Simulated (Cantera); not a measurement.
A freely propagating, adiabatic, planar premixed flame of 7.75 % C2H4, 19.4 % O2, 72.9 % N2, unburnt at 575 K and 0.920 bar; mixture-averaged transport, grid criteria slope 0.08 and curve 0.16, no radiation.

Computed with Cantera and GRI-Mech 3.0 (53 species, 325 reactions). GRI-Mech 3.0 was tuned for natural gas; its chemistry of ethylene as a main component is partial and can be far from experiment. Burning velocities carry a grid error of a few per cent, more on coarse grids.

Predict: laminar burning velocity; thermal thickness; peak x(C2H); peak x(CH3); peak x(CO); peak x(H2O2).


```
Item                        Result
------------------------  --------
laminar burning velocity  261 cm/s
thermal thickness         0.241 mm
peak x(C2H)                1.83e-5
peak x(CH3)                0.00157
peak x(CO)                   0.106
peak x(H2O2)              0.000105
```
